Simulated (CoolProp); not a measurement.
The fluid at 293.15 K and 6.11 MPa is throttled through a valve to 0.358 MPa with no heat exchange. The same conditions are run with several fluids, on thermodynamics alone (safety and materials aside).

The numbers come from the reference Helmholtz-energy equation of state of each fluid (CHF3 (R23): Penoncello 2003; n-undecane: Aleksandrov 2011; isobutene: Lemmon 2005; ammonia: Gao 2020; R113: Marx 1992) in CoolProp.

```tsv
fluid	temperature change (K)	final phase	final density (kg/m³)
CHF3 (R23)	-76.9	two-phase, vapour fraction 0.535	28.5
n-undecane	+2.5	liquid	739
isobutene	+1.7	liquid	593
ammonia	-24.8	two-phase, vapour fraction 0.092	30.2
R113	+2.3	liquid	1570
```
